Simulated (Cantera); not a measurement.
Charge: 1 mol FeS2, 150 mol H2.

Equilibrium computed with Cantera from the NASA thermochemical tables; the gas is ideal and each condensed phase is pure. Candidate condensed phases: Fe, FeS, FeS2, S; 8 gas species. Metal and sulfide melt together well below either melting point, which pure phases cannot show. Mutual solubility and eutectic melting of coexisting phases are not modelled. FeS: taken at fixed stoichiometry. Kinetics and transport are ignored.

Stable condensed phases, one row left out:

```
T in K \ P in Pa
              10      68     460    3200   22000  150000 1000000
   1848        A       A       A       B       B       B       B
   1698        A       A       B       B       B       B       B
   1548        B       B       B       B       B       B       B
   1398        B       B       C       C       C       C       C
   1248        C       D       D       D       D       D       D
    948        D       D       D       D       D       D       D
    798        D       D       D       D       D       D       D
    648        D       D       D       D       D       D       D
```

A: gas only; B: Fe; C: Fe + FeS; D: FeS.

Question: Give the row for 1098 K.

Answer: 10: FeS; 68: FeS; 460: FeS; 3200: FeS; 22000: FeS; 150000: FeS; 1000000: FeS.
